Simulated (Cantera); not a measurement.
Source: NASA polynomial tables (part measured, part estimated), evaluated in Cantera. Values are per mole of reaction as written; species without (g) are pure solids or liquids, kept so even where they would boil at 1 bar. NbO: taken at fixed stoichiometry.

2 OH(g) + NbO ⇌ H₂O(g) + NbO₂, with ΔH° = -695.8 kJ and ΔS° = -170.2 J/K at 300 K.

**Question.** How far is the shortcut ΔG° ≈ ΔH°(300 K) − T·ΔS°(300 K) from the full temperature-dependent value at 523, 573, 623, 673, 723 K?

**Answer.** 
```tsv
T (K)	shortcut (kJ)	full (kJ)	difference (kJ)	difference in log10 K
523	-606.8	-606.4	-0.4	0.04
573	-598.3	-597.7	-0.6	0.05
623	-589.8	-589.1	-0.7	0.06
673	-581.3	-580.4	-0.8	0.06
723	-572.7	-571.8	-1.0	0.07
```
The shortcut ignores the heat-capacity change of the reaction.
